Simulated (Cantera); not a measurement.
A perfectly stirred reactor is fed with C2H4 : O2 : N2 = 1 : 5.4 : 14.3 (molar parts), equivalence ratio 0.56, at 11.0 bar; it is adiabatic with a 325 K inlet, and is followed from long to short residence time, starting on the burning branch (τ in s: 0.23, 0.082, 0.03, 0.011, 0.0039, 0.0014, 0.00051, 0.00018, 6.6e-05).

Cantera simulation using GRI-Mech 3.0 (53 species, 325 reactions); the numbers are that mechanism's predictions, not measurements. GRI-Mech 3.0 was tuned for natural gas; its chemistry of ethylene as a main component is partial and can be far from experiment.

x: mole fraction; the columns are a selection and need not sum to one.

```json
[
 {"τ (s)": "0.23", "T (K)": "2067", "x C2H4": "2.35e-7", "x O2": "0.115", "x H": "5.01e-6", "x C2H": "2.77e-10", "x H2O": "0.0959"},
 {"τ (s)": "0.082", "T (K)": "2069", "x C2H4": "6.43e-7", "x O2": "0.115", "x H": "5.34e-6", "x C2H": "7.64e-10", "x H2O": "0.0958"},
 {"τ (s)": "0.030", "T (K)": "2069", "x C2H4": "1.69e-6", "x O2": "0.115", "x H": "…", "x C2H": "2.02e-9", "x H2O": "0.0958"},
 {"τ (s)": "0.011", "T (K)": "2068", "x C2H4": "4.28e-6", "x O2": "0.116", "x H": "…", "x C2H": "5.11e-9", "x H2O": "0.0957"},
 {"τ (s)": "0.0039", "T (K)": "2064", "x C2H4": "1.03e-5", "x O2": "0.116", "x H": "…", "x C2H": "1.23e-8", "x H2O": "0.0956"},
 {"τ (s)": "0.0014", "T (K)": "2056", "x C2H4": "2.23e-5", "x O2": "0.116", "x H": "…", "x C2H": "2.60e-8", "x H2O": "0.0952"},
 {"τ (s)": "0.00051", "T (K)": "2040", "x C2H4": "4.45e-5", "x O2": "0.117", "x H": "…", "x C2H": "4.88e-8", "x H2O": "0.0947"},
 {"τ (s)": "0.00018", "T (K)": "2010", "x C2H4": "8.92e-5", "x O2": "0.118", "x H": "…", "x C2H": "8.41e-8", "x H2O": "0.0937"},
 {"τ (s)": "6.6e-5", "T (K)": "1955", "x C2H4": "0.000184", "x O2": "0.121", "x H": "…", "x C2H": "1.25e-7", "x H2O": "0.0924"}
]
```

**Question.** What belongs in the gaps?

**Answer.** 
- 0.030, x H: 6.01e-6
- 0.011, x H: 7.68e-6
- 0.0039, x H: 1.24e-5
- 0.0014, x H: 2.53e-5
- 0.00051, x H: 5.79e-5
- 0.00018, x H: 0.000140
- 6.6e-5, x H: 0.000306
